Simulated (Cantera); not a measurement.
Fluorocarbon and chlorocarbon gases: CCl₄ + CH₄

Feed: 1 mol CCl₄, 0.093 mol CH₄, held at 100000 Pa.

Method: chemical equilibrium by Gibbs-energy minimisation in Cantera with the NASA 1993 tables (ideal gas, pure condensed phases). Candidate condensed phases: C, C₆H₆, C₇H₈, C₈H₁₈; 91 gas species. The tables' values for CCl are old estimates; treat these amounts as uncertain. Gases not in the tables: chlorinated aromatics. Kinetics and transport are ignored.

```
T (K)      x Cl   x Cl₂   x HCl    x CCl₄       x H   x C₂Cl₂   x C₂HCl    x CCl₂  n C(graphite)
-----  --------  ------  ------  --------  --------  --------  --------  --------  -------------
848     2.39e-5   0.795   0.175    0.0301    <1e-12  1.42e-11    <1e-12    <1e-12           1.03
1048   0.000701   0.826   0.171   0.00285    <1e-12   4.75e-9    <1e-12  9.94e-11           1.09
1248    0.00694   0.823   0.170  0.000559  4.56e-12   2.40e-7  8.12e-12   8.08e-9           1.09
1448     0.0363   0.796   0.167  0.000165  3.19e-10   3.98e-6  4.76e-10   1.90e-7           1.09
1648      0.123   0.717   0.160   5.69e-5   8.10e-9   3.07e-5   1.00e-8   1.93e-6           1.09
1848      0.295   0.560   0.145   1.79e-5   1.05e-7  0.000128   1.02e-7   1.01e-5           1.09
2048      0.523   0.351   0.126   4.15e-6   8.92e-7  0.000310   6.16e-7   2.93e-5           1.09
2248      0.716   0.174   0.109   6.65e-7   5.96e-6  0.000463   2.63e-6   5.13e-5           1.09
2448      0.824  0.0753   0.100   8.76e-8   3.41e-5  0.000503   9.10e-6   6.41e-5           1.09
2648      0.871  0.0325  0.0958   1.21e-8  0.000166  0.000473   2.68e-5   6.80e-5           1.09
2848      0.890  0.0150  0.0935   1.99e-9  0.000674  0.000423   6.86e-5   6.78e-5           1.09
```
x: gas mole fraction; n: condensed amount in mol.

From 848 K to 2848 K the condensed part is C(graphite). The main C-bearing gas is CCl₄ at 848 K and C₂Cl₂ at 2848 K.
